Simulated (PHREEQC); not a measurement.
PHREEQC input (ion-association model, phreeqc.dat):

```
SOLUTION 1
  temp 25
  units mol/kgw
  pH 7 charge
  Li 0.057
  S(6) 0.038
  N(-3) 0.038
END
```

Output:

```
Initial solution 1.

-----------------------------Solution composition------------------------------

	Elements           Molality       Moles

	Li                5.700e-02   5.700e-02
	N(-3)             3.800e-02   3.800e-02
	S(6)              3.800e-02   3.800e-02

----------------------------Description of solution----------------------------

                                       pH  =   9.442      Charge balance
                                       pe  =   4.000
    Specific Conductance (µS/cm,  25°C)  = 6403
                        Density (g/cm³)  =   1.00044
                               Volume (L)  =   1.00427
                        Activity of water  =   0.998
                 Ionic strength (mol/kgw)  =   1.034e-01
                       Mass of water (kg)  =   1.000e+00
                 Total alkalinity (eq/kg)  =   1.900e-02
                       Temperature (°C)  =  25.00
                  Electrical balance (eq)  =  -1.388e-17
 Percent error, 100*(Cat-|An|)/(Cat+|An|)  =  -0.00
                               Iterations  =   6
                                  Total H  = 1.111455e+02
                                  Total O  = 5.565825e+01

----------------------------Distribution of species----------------------------

                                               Log       Log       Log    mole V
   Species          Molality    Activity  Molality  Activity     Gamma  cm³/mol

   OH-             3.685e-05   2.797e-05    -4.434    -4.553    -0.120     -3.72
   H+              4.382e-10   3.611e-10    -9.358    -9.442    -0.084      0.00
   H2O             5.551e+01   9.978e-01     1.744    -0.001     0.000     18.07
H(0)          1.803e-30
   H2              9.013e-31   9.230e-31   -30.045   -30.035     0.010     28.61
Li            5.700e-02
   Li+             5.411e-02   4.294e-02    -1.267    -1.367    -0.100     -1.14
   LiSO4-          2.890e-03   2.257e-03    -2.539    -2.646    -0.107     (0)
N(-3)         3.800e-02
   NH3             1.896e-02   1.942e-02    -1.722    -1.712     0.010     24.42
   NH4+            1.659e-02   1.230e-02    -1.780    -1.910    -0.130     18.18
   NH4SO4-         2.449e-03   1.909e-03    -2.611    -2.719    -0.108     38.13
O(0)          9.515e-33
   O2              4.757e-33   4.872e-33   -32.323   -32.312     0.010     30.40
S(6)          3.800e-02
   SO4-2           3.266e-02   1.204e-02    -1.486    -1.919    -0.433     15.61
   LiSO4-          2.890e-03   2.257e-03    -2.539    -2.646    -0.107     (0)
   NH4SO4-         2.449e-03   1.909e-03    -2.611    -2.719    -0.108     38.13
   HSO4-           5.424e-10   4.227e-10    -9.266    -9.374    -0.108     40.54

------------------------------Saturation indices-------------------------------

  Phase               SI** log IAP   log K(298 K,   1 atm)

  H2(g)           -26.93    -30.03   -3.10  H2
  H2O(g)           -1.50     -0.00    1.50  H2O
  NH3(g)           -3.51     -1.71    1.80  NH3
  O2(g)           -29.42    -32.31   -2.89  O2

**For a gas, SI = log10(fugacity). Fugacity = pressure * phi / 1 atm.
  For ideal gases, phi = 1.
```

No solid was allowed to form. Rows of some solids may be left out of the saturation table. The pe isn't typed and stays at its default of 4, so the indices of metals, sulfur and redox gases mean little. The printed conductance leaves out ions that have no diffusion coefficient in the database.
